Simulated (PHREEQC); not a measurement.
PHREEQC input (ion-association model, wateq4f.dat):

```
SOLUTION 1
  temp 50
  units mol/kgw
  pH 7 charge
  N(5) 0.46
  Cu(2) 0.23
  S(6) 0.012
  Cl 0.00028
  Na 0.00028
END
```

Output (species under 1e-12 mol/kgw left out):

```
Initial solution 1.

-----------------------------Solution composition------------------------------

	Elements           Molality       Moles

	Cl                2.800e-04   2.800e-04
	Cu(2)             2.300e-01   2.300e-01
	N(5)              4.600e-01   4.600e-01
	Na                2.800e-04   2.800e-04
	S(6)              1.200e-02   1.200e-02

----------------------------Description of solution----------------------------

                                       pH  =   1.798      Charge balance
                                       pe  =   4.000
                        Activity of water  =   0.988
                 Ionic strength (mol/kgw)  =   6.976e-01
                       Mass of water (kg)  =   1.000e+00
                 Total alkalinity (eq/kg)  =  -2.400e-02
                       Temperature (°C)  =  50.00
                  Electrical balance (eq)  =   2.945e-12
 Percent error, 100*(Cat-|An|)/(Cat+|An|)  =   0.00
                               Iterations  =   8
                                  Total H  = 1.110364e+02
                                  Total O  = 5.693422e+01

----------------------------Distribution of species----------------------------

                                               Log       Log       Log    mole V
   Species          Molality    Activity  Molality  Activity     Gamma  cm³/mol

   H+              2.136e-02   1.593e-02    -1.670    -1.798    -0.128      0.00
   OH-             5.544e-12   3.292e-12   -11.256   -11.483    -0.226     (0)
   H2O             5.551e+01   9.878e-01     1.744    -0.005     0.000     18.23
Cl            2.800e-04
   Cl-             2.007e-04   1.221e-04    -3.698    -3.913    -0.216     (0)
   CuCl+           7.932e-05   4.874e-05    -4.101    -4.312    -0.211     (0)
   CuCl2           3.492e-09   4.100e-09    -8.457    -8.387     0.070     (0)
Cu(2)         2.300e-01
   Cu+2            2.241e-01   4.795e-02    -0.650    -1.319    -0.670     (0)
   CuSO4           5.816e-03   6.829e-03    -2.235    -2.166     0.070     (0)
   CuCl+           7.932e-05   4.874e-05    -4.101    -4.312    -0.211     (0)
   CuOH+           4.840e-08   2.974e-08    -7.315    -7.527    -0.211     (0)
   Cu2(OH)2+2      1.282e-08   3.823e-09    -7.892    -8.418    -0.526     (0)
   CuCl2           3.492e-09   4.100e-09    -8.457    -8.387     0.070     (0)
   Cu(OH)2         3.282e-12   3.854e-12   -11.484   -11.414     0.070     (0)
N(5)          4.600e-01
   NO3-            4.600e-01   2.626e-01    -0.337    -0.581    -0.244     (0)
Na            2.800e-04
   Na+             2.790e-04   1.934e-04    -3.554    -3.714    -0.159     (0)
   NaSO4-          1.007e-06   6.673e-07    -5.997    -6.176    -0.179     (0)
S(6)          1.200e-02
   CuSO4           5.816e-03   6.829e-03    -2.235    -2.166     0.070     (0)
   SO4-2           3.546e-03   5.948e-04    -2.450    -3.226    -0.775     (0)
   HSO4-           2.637e-03   1.670e-03    -2.579    -2.777    -0.198     (0)
   NaSO4-          1.007e-06   6.673e-07    -5.997    -6.176    -0.179     (0)

------------------------------Saturation indices-------------------------------

  Phase               SI** log IAP   log K(323 K,   1 atm)

  Antlerite        -8.30     -0.01    8.29  Cu3(OH)4SO4
  Atacamite        -7.45     -1.17    6.28  Cu2(OH)3Cl
  Brochantite     -13.09      2.25   15.34  Cu4(OH)6SO4
  Chalcanthite     -2.01     -4.57   -2.56  CuSO4:5H2O
  Cu(OH)2          -5.51      2.27    7.78  Cu(OH)2
  Cu2(OH)3NO3      -6.10      2.16    8.26  Cu2(OH)3NO3
  CuOCuSO4        -11.79     -2.27    9.51  CuO:CuSO4
  CuSO4            -6.53     -4.54    1.98  CuSO4
  H2(g)           -11.60    -14.85   -3.25  H2
  H2O(g)           -0.92     -0.01    0.91  H2O
  Halite           -9.26     -7.63    1.63  NaCl
  Langite         -12.30      2.25   14.54  Cu4(OH)6SO4:H2O
  Melanothallite  -12.18     -9.15    3.03  CuCl2
  Mirabilite      -10.67    -10.71   -0.04  Na2SO4:10H2O
  O2(g)           -52.23    -55.26   -3.03  O2
  Tenorite         -4.48      2.27    6.76  CuO
  Thenardite      -10.44    -10.65   -0.21  Na2SO4

**For a gas, SI = log10(fugacity). Fugacity = pressure * phi / 1 atm.
  For ideal gases, phi = 1.
```

This is a speciation only: nothing precipitates in the calculation. Species that the database lacks are ignored. Away from 25 °C the constants follow the database's enthalpies or fits; those with neither stay at their 25 °C values. Rows of some solids may be left out of the saturation table. The pe isn't typed and stays at its default of 4, so the indices of metals, sulfur and redox gases mean little. Solids whose constants lack an enthalpy keep their 25 °C log K in the table.
